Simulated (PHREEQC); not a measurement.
Part of a PHREEQC output (ion-association model, wateq4f.dat) (species under 1e-09 mol/kgw left out):

```
Initial solution 1.

-----------------------------Solution composition------------------------------

	Elements           Molality       Moles

	Cu(2)             4.700e-04   4.700e-04
	S(6)              1.205e-01   1.205e-01

----------------------------Description of solution----------------------------

                                       pH  =   0.945      Charge balance
                                       pe  =   4.000
                        Activity of water  =   0.996
                 Ionic strength (mol/kgw)  =   1.630e-01
                       Mass of water (kg)  =   1.000e+00
                 Total alkalinity (eq/kg)  =  -2.400e-01
                       Temperature (°C)  =  25.00
                  Electrical balance (eq)  =  -5.220e-10
 Percent error, 100*(Cat-|An|)/(Cat+|An|)  =  -0.00
                               Iterations  =   8
                                  Total H  = 1.112524e+02
                                  Total O  = 5.598810e+01

----------------------------Distribution of species----------------------------

                                               Log       Log       Log    mole V
   Species          Molality    Activity  Molality  Activity     Gamma  cm³/mol

   H+              1.409e-01   1.135e-01    -0.851    -0.945    -0.094      0.00
   H2O             5.551e+01   9.956e-01     1.744    -0.002     0.000     18.07
Cu(2)         4.700e-04
   Cu+2            3.227e-04   1.122e-04    -3.491    -3.950    -0.459     (0)
   CuSO4           1.473e-04   1.530e-04    -3.832    -3.815     0.016     (0)
S(6)          1.205e-01
   HSO4-           9.912e-02   7.366e-02    -1.004    -1.133    -0.129     (0)
   SO4-2           2.120e-02   6.676e-03    -1.674    -2.176    -0.502     (0)
   CuSO4           1.473e-04   1.530e-04    -3.832    -3.815     0.016     (0)

------------------------------Saturation indices-------------------------------

  Phase               SI** log IAP   log K(298 K,   1 atm)

  Antlerite       -18.54    -10.25    8.29  Cu3(OH)4SO4
  Brochantite     -27.66    -12.32   15.34  Cu4(OH)6SO4
  Chalcanthite     -3.50     -6.14   -2.64  CuSO4:5H2O
  Cu(OH)2         -10.70     -2.06    8.64  Cu(OH)2
  CuOCuSO4        -19.72     -8.19   11.53  CuO:CuSO4
  CuSO4            -9.14     -6.13    3.01  CuSO4
  H2(g)            -9.89    -13.04   -3.15  H2
  H2O(g)           -1.51     -0.00    1.51  H2O
  Langite         -29.11    -12.32   16.79  Cu4(OH)6SO4:H2O
  O2(g)           -63.41    -66.30   -2.89  O2
  Tenorite         -9.68     -2.06    7.62  CuO

**For a gas, SI = log10(fugacity). Fugacity = pressure * phi / 1 atm.
  For ideal gases, phi = 1.
```

Question: What share of the Cu does its main species hold, and what mean charge does dissolved Cu carry?

Answer: Cu+2 holds 69 % of the Cu; over all its species the charge per Cu is 1.37.

No solid was allowed to form. Rows of some solids may be left out of the saturation table. The pe isn't typed and stays at its default of 4, so the indices of metals, sulfur and redox gases mean little.
